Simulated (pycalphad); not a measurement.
Source of the numbers: pycalphad with the COST 507 light-alloy database (1999); pressure 1 atm. These are 1990s assessments: newer ones move some temperatures and phases. Diffusion is slow at the low end, where real alloys seldom reach equilibrium.

Al-0.4482Si-0.1248C (wt.%): equilibrium cooling sequence

| T (°C) | phases above | phases below |
|---|---|---|
| 1504.9 | liquid | AL4C3 + liquid |
| 657.7 | AL4C3 + liquid | AL4C3 + fcc + liquid |
| 654.6 | AL4C3 + fcc + liquid | AL8SIC7 + fcc + liquid |
| 637.2 | AL8SIC7 + fcc + liquid | AL8SIC7 + fcc |
| 444.9 | AL8SIC7 + fcc | AL4SIC4 + AL8SIC7 + fcc |
| 433.1 | AL4SIC4 + AL8SIC7 + fcc | AL4SIC4 + fcc |
| 429.5 | AL4SIC4 + fcc | AL4SIC4 + diamond (Si) + fcc |
| 424.2 | AL4SIC4 + diamond (Si) + fcc | AL8SIC7 + diamond (Si) + fcc |

Changes were sought between steps of 25 K, so a narrower field can be missed.

Database names, with the compositions (at.%) that they take in these runs: AL4C3: Al 57 C 43; AL8SIC7: Al 50 C 44 Si 6; AL4SIC4: Al 44 C 44 Si 11.
